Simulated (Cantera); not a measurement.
A perfectly stirred reactor is fed with CH4 : CO2 : H2O = 1 : 4.5 : 0.5 (molar parts), at 4.44 atm; it is held at 2025 K, and followed from long to short residence time.

Cantera simulation using GRI-Mech 3.0 (53 species, 325 reactions); the numbers are that mechanism's predictions, not measurements.

One state of this run: x CH4 = 0.00597; x CO2 = 0.298; x CH2O = 2.56e-5; x CO = 0.389; x CH2 = 1.24e-6; x H2O2 = 4.23e-10; x HCO = 2.14e-7. x: mole fraction; the columns are a selection and need not sum to one.

### Question
Which value of τ (s) does it belong to?
(A) 0.016
(B) 4.9
(C) 0.032
(D) 0.0076

### Answer
D, 0.0076
